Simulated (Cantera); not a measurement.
Cantera with NASA thermochemical tables; ideal gases at 1 bar, condensed phases pure. Values are per mole of reaction as written; species without (g) are pure solids or liquids, kept so even where they would boil at 1 bar. FeS: taken at fixed stoichiometry.

FeS2 + Fe ⇌ 2 FeS

```tsv
T (K)	ΔH° (kJ)	ΔS° (J/K)	ΔG° (kJ)	log10 K
625	(withheld)	(withheld)	(withheld)	(withheld)
675	-13.8	80.5	-68.1	5.27
725	(withheld)	(withheld)	(withheld)	(withheld)
775	(withheld)	(withheld)	(withheld)	(withheld)
825	(withheld)	(withheld)	(withheld)	(withheld)
875	-13.1	81.5	-84.4	5.04
```

Question: Fill in the missing entries.

Answer: 
- 625, ΔH° (kJ): -14.5
- 625, ΔS° (J/K): 79.4
- 625, ΔG° (kJ): -64.1
- 625, log10 K: 5.36
- 725, ΔH° (kJ): -13.4
- 725, ΔS° (J/K): 81.1
- 725, ΔG° (kJ): -72.2
- 725, log10 K: 5.20
- 775, ΔH° (kJ): -13.1
- 775, ΔS° (J/K): 81.5
- 775, ΔG° (kJ): -76.3
- 775, log10 K: 5.14
- 825, ΔH° (kJ): -13.0
- 825, ΔS° (J/K): 81.6
- 825, ΔG° (kJ): -80.3
- 825, log10 K: 5.09
